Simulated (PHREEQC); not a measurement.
Make-up at 25 °C: 4.8 mol/kgw KOH, 0.36 mol/kgw Na2SO4 and 0.25 mol/kgw KBr. Closed to the air; pH follows from the charge balance.

The numbers come from PHREEQC with the Pitzer model, pitzer.dat.

Task: Give the saturation index SI = log(IAP/K) of Mirabilite (Na2SO4:10H2O), Arcanite (K2SO4), Thenardite (Na2SO4), Glaserite (NaK3(SO4)2), before anything precipitates. Which could form?

Result: Mirabilite -3.24; Arcanite +0.72; Thenardite -2.97; Glaserite +0.43. Supersaturated: Arcanite, Glaserite. (pH 15.26.)

In brines, pH and single-ion activities rest on the MacInnes convention.
